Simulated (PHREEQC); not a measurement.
PHREEQC input (acid-base model without metal-ligand complexes, phreeqc.dat):

```
SOLUTION 1
  temp 25
  units mol/kgw
  pH 7 charge
  S(6) 0.11
  Cu(2) 0.11
END
```

Output:

```
Initial solution 1.

-----------------------------Solution composition------------------------------

	Elements           Molality       Moles

	Cu(2)             1.100e-01   1.100e-01
	S(6)              1.100e-01   1.100e-01

----------------------------Description of solution----------------------------

                                       pH  =   4.409      Charge balance
                                       pe  =   4.000
    Specific Conductance (µS/cm,  25°C)  = 15577
                        Density (g/cm³)  =   1.01550
                               Volume (L)  =   1.00203
                        Activity of water  =   0.996
                 Ionic strength (mol/kgw)  =   4.397e-01
                       Mass of water (kg)  =   1.000e+00
                 Total alkalinity (eq/kg)  =   3.667e-13
                       Temperature (°C)  =  25.00
                  Electrical balance (eq)  =   1.223e-09
 Percent error, 100*(Cat-|An|)/(Cat+|An|)  =   0.00
                               Iterations  =   8
                                  Total H  = 1.110128e+02
                                  Total O  = 5.594639e+01

----------------------------Distribution of species----------------------------

                                               Log       Log       Log    mole V
   Species          Molality    Activity  Molality  Activity     Gamma  cm³/mol

   H+              5.072e-05   3.899e-05    -4.295    -4.409    -0.114      0.00
   OH-             4.024e-10   2.587e-10    -9.395    -9.587    -0.192     -3.03
   H2O             5.551e+01   9.963e-01     1.744    -0.002     0.000     18.07
Cu(2)         1.100e-01
   Cu+2            1.098e-01   2.847e-02    -0.959    -1.546    -0.586    -25.49
   Cu2(OH)2+2      8.108e-05   2.315e-05    -4.091    -4.635    -0.544     (0)
   CuOH+           1.103e-05   7.274e-06    -4.957    -5.138    -0.181     (0)
   Cu(OH)2         3.510e-07   3.884e-07    -6.455    -6.411     0.044     (0)
   Cu(OH)3-        8.181e-16   5.980e-16   -15.087   -15.223    -0.136     (0)
   Cu(OH)4-2       1.068e-23   3.049e-24   -22.972   -23.516    -0.544     (0)
H(0)          1.945e-20
   H2              9.724e-21   1.076e-20   -20.012   -19.968     0.044     28.61
O(0)          0.000e+00
   O2              0.000e+00   0.000e+00   -52.491   -52.447     0.044     30.40
S(6)          1.100e-01
   SO4-2           1.099e-01   2.376e-02    -0.959    -1.624    -0.665     16.89
   HSO4-           1.232e-04   9.005e-05    -3.909    -4.046    -0.136     40.83

------------------------------Saturation indices-------------------------------

  Phase               SI** log IAP   log K(298 K,   1 atm)

  H2(g)           -16.87    -19.97   -3.10  H2
  H2O(g)           -1.50     -0.00    1.50  H2O
  O2(g)           -49.55    -52.45   -2.89  O2

**For a gas, SI = log10(fugacity). Fugacity = pressure * phi / 1 atm.
  For ideal gases, phi = 1.
```

Precipitation was switched off in this run. Rows of some solids may be left out of the saturation table. The pe isn't typed and stays at its default of 4, so the indices of metals, sulfur and redox gases mean little.
